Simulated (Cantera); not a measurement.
A perfectly stirred reactor is fed with C₂H₄ : O₂ : N₂ = 1 : 1.76 : 6.64 (molar parts), equivalence ratio 1.7, at 0.987 atm; it is adiabatic with a 750 K inlet, and is followed from long to short residence time, starting on the burning branch (τ in s: 0.24, 0.06, 0.015, 0.0038, 0.00096, 0.00024, 6.1e-05, 1.5e-05, 3.9e-06).

Computed with Cantera and GRI-Mech 3.0 (53 species, 325 reactions). GRI-Mech 3.0 was tuned for natural gas; its chemistry of ethylene as a main component is partial and can be far from experiment.

Question: What does this change do: pressure from 0.987 atm to 0.553 atm?

Answer: 
```tsv
quantity	before	after
blow-out, bracketed by the residence times tried	burning at 61.0 µs, out at 15.0 µs	burning at 61.0 µs, out at 15.0 µs
x(C₂H₄) at τ = 0.240 s	4.90e-7	6.70e-7
x(O₂) at τ = 0.240 s	3.12e-5	5.13e-5
x(HCN) at τ = 0.240 s	2.70e-6	3.59e-6
x(NO) at τ = 0.240 s	0.000261	0.000330
x(H) at τ = 0.240 s	0.00454	0.00601
x(C₂H₄) at τ = 0.960 ms	6.06e-5	9.69e-5
x(O₂) at τ = 0.960 ms	0.000945	0.00144
x(HCN) at τ = 0.960 ms	0.000192	0.000238
x(NO) at τ = 0.960 ms	0.000458	0.000436
x(H) at τ = 0.960 ms	0.0106	0.0119
```

Question: What does this change do: pressure from 0.987 atm to 4.54 atm?

Answer: 
| quantity | before | after |
|---|---|---|
| blow-out, bracketed by the residence times tried | burning at 61.0 µs, out at 15.0 µs | burning at 15.0 µs, out at 3.90 µs |
| x(C₂H₄) at τ = 0.240 s | 4.90e-7 | 2.27e-7 |
| x(O₂) at τ = 0.240 s | 3.12e-5 | 8.74e-6 |
| x(HCN) at τ = 0.240 s | 2.70e-6 | 1.39e-6 |
| x(NO) at τ = 0.240 s | 0.000261 | 0.000119 |
| x(H) at τ = 0.240 s | 0.00454 | 0.00215 |
| x(C₂H₄) at τ = 0.960 ms | 6.06e-5 | 2.95e-5 |
| x(O₂) at τ = 0.960 ms | 0.000945 | 0.000418 |
| x(HCN) at τ = 0.960 ms | 0.000192 | 0.000152 |
| x(NO) at τ = 0.960 ms | 0.000458 | 0.000424 |
| x(H) at τ = 0.960 ms | 0.0106 | 0.00462 |
